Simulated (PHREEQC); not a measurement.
## Reverse-osmosis permeate (model solution)

A made-up water analysis in mmol/kgw, 20 °C, pH 6.71, pe 11.3:

```
constituent           mmol/kgw
--------------------  --------
Na                       0.057
K                     0.000252
Ca                      0.0215
Mg                     0.00259
Cl                        0.01
S(6)                     0.033
Alkalinity (meq/kgw)    0.0296
N(5)                  1.89e-05
Br                    0.000267
Zn                    0.000639
```

Valence states are taken as typed.

Computed with PHREEQC (ion-association model, wateq4f.dat).

Task: Give the saturation index SI = log(IAP/K) of ZnCO3:H2O (ZnCO3:H2O), Zn(OH)2-a (Zn(OH)2), before anything precipitates. Which could form?

Result: ZnCO3:H2O -4.16; Zn(OH)2-a -5.26. All of them are undersaturated. (pH 6.71.)
